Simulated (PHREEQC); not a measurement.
PHREEQC input (ion-association model, wateq4f.dat):

```
SOLUTION 1
  temp 25
  units mol/kgw
  pH 7 charge
  N(-3) 0.002865
  C(4) 0.006
  F 6.5e-05
END
```

Output (species under 1e-08 mol/kgw left out):

```
Initial solution 1.

-----------------------------Solution composition------------------------------

	Elements           Molality       Moles

	C(4)              6.000e-03   6.000e-03
	F                 6.500e-05   6.500e-05
	N(-3)             2.865e-03   2.865e-03

----------------------------Description of solution----------------------------

                                       pH  =   6.268      Charge balance
                                       pe  =   4.000
                        Activity of water  =   1.000
                 Ionic strength (mol/kgw)  =   2.863e-03
                       Mass of water (kg)  =   1.000e+00
                 Total alkalinity (eq/kg)  =   2.800e-03
                       Total CO2 (mol/kg)  =   6.000e-03
                       Temperature (°C)  =  25.00
                  Electrical balance (eq)  =   8.132e-19
 Percent error, 100*(Cat-|An|)/(Cat+|An|)  =   0.00
                               Iterations  =   6
                                  Total H  = 1.110267e+02
                                  Total O  = 5.552101e+01

----------------------------Distribution of species----------------------------

                                               Log       Log       Log    mole V
   Species          Molality    Activity  Molality  Activity     Gamma  cm³/mol

   H+              5.697e-07   5.396e-07    -6.244    -6.268    -0.024      0.00
   OH-             1.968e-08   1.855e-08    -7.706    -7.732    -0.026     (0)
   H2O             5.551e+01   9.998e-01     1.744    -0.000     0.000     18.07
C(4)          6.000e-03
   CO2             3.203e-03   3.205e-03    -2.495    -2.494     0.000     (0)
   HCO3-           2.797e-03   2.641e-03    -2.553    -2.578    -0.025     (0)
   CO3-2           2.888e-07   2.296e-07    -6.539    -6.639    -0.100     (0)
F             6.500e-05
   F-              6.495e-05   6.122e-05    -4.187    -4.213    -0.026     (0)
   HF              4.951e-08   4.954e-08    -7.305    -7.305     0.000     (0)
N(-3)         2.865e-03
   NH4+            2.862e-03   2.699e-03    -2.543    -2.569    -0.025     (0)
   NH3             2.851e-06   2.851e-06    -5.545    -5.545     0.000     (0)

------------------------------Saturation indices-------------------------------

  Phase               SI** log IAP   log K(298 K,   1 atm)

  CO2(g)           -1.03     -2.49   -1.47  CO2
  H2(g)           -20.54    -23.69   -3.15  H2
  H2O(g)           -1.51     -0.00    1.51  H2O
  NH3(g)           -7.32     -5.55    1.77  NH3
  O2(g)           -42.12    -45.01   -2.89  O2

**For a gas, SI = log10(fugacity). Fugacity = pressure * phi / 1 atm.
  For ideal gases, phi = 1.
```

Precipitation was switched off in this run. Rows of some solids may be left out of the saturation table. The pe isn't typed and stays at its default of 4, so the indices of metals, sulfur and redox gases mean little.
